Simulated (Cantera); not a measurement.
An adiabatic, constant-volume homogeneous reactor starts with CH3OH : O2 : N2 = 1 : 1.36 : 10.2 (molar parts), at 1075 K and 21.0 bar.

Model: GRI-Mech 3.0 (53 species, 325 reactions), integrated in Cantera. GRI-Mech 3.0 was tuned for natural gas; its chemistry of methanol as a main component is partial and can be far from experiment. The pressure lies above the range GRI-Mech 3.0 was tuned for (to about 10 atm).

Predict: time of steepest temperature rise; temperature at 3.00 s; equilibrium temperature; x(O2) at 3.00 s; x(H2O2) at 3.00 s; x(H2O) at 3.00 s; x(HCN) at 3.00 s; x(CH2O) at 3.00 s.


```json
{
 "time_of_steepest_temperature_rise": "11.0 ms",
 "temperature at 3.00 s": "2532 K",
 "equilibrium_temperature": "2532 K",
 "x(O2) at 3.00 s": "0.000432 (gas-phase equilibrium 0.000432)",
 "x(H2O2) at 3.00 s": "1.62e-7 (gas-phase equilibrium 1.62e-7)",
 "x(H2O) at 3.00 s": "0.144 (gas-phase equilibrium 0.144)",
 "x(HCN) at 3.00 s": "6.19e-9 (gas-phase equilibrium 6.19e-9)",
 "x(CH2O) at 3.00 s": "2.38e-9 (gas-phase equilibrium 2.38e-9)"
}
```
